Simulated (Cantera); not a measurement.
An isothermal, constant-pressure homogeneous reactor starts with 0.298 % C2H6, 0.209 % O2, 99.5 % N2, at 1325 K and 5.30 bar.

Computed with Cantera and GRI-Mech 3.0 (53 species, 325 reactions). GRI-Mech 3.0 stops at C3 and has no aromatics, soot or wall deposition, so with more carbon than oxygen in the feed, carbon stays in small species such as C2H2 where larger ones or solid carbon would form.

One state of this run: x C2H6 = 1.29e-5; x O2 = 0.000364; x C2H4 = 0.000649; x NO = 8.96e-9; x HCN = 4.78e-8; x H = 1.53e-6; x CH2CO = 4.46e-5. x: mole fraction; the columns are a selection and need not sum to one.

Question: Which value of t (s) does it belong to?
A. 9.16e-5
B. 9.00e-6
C. 0.00949
D. 0.000292

Answer: C, 0.00949
